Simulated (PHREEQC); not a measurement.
0.14 g of hydrous ferric oxide (600 m²/g; 0.2 weak and 0.005 strong sites per Fe, Dzombak-Morel constants, diffuse double layer) in 1 kg of water with 0.001 mol/kgw of an inert sodium salt and 0.00024 mol NaF and 6.2e-05 mol CuSO4, at 25 °C; the pH is set by adding NaOH or the inert anion's acid. Oxygen alone is held at its pressure in air (log pO2 = -0.68). CO2 from the air is kept out. Nothing may precipitate in this run.

Model: ion-association model, wateq4f.dat, run in PHREEQC.

```csv
pH,F sorbed (%),S sorbed (%),Cu sorbed (%)
4,47.8,97.0,2.1
4.75,36.8,89.8,15.8
5.5,25.2,72.2,65.0
6.25,17.0,46.5,96.5
7,10.0,18.8,99.3
7.75,3.5,2.4,99.3
8.5,0.7,0.1,99.1
9.25,0.1,0.0,99.1
10,0.0,0.0,99.0
```

Species that the database lacks are ignored. The database's constant for dissolved Cu(OH)2 is higher than later reviews accept.
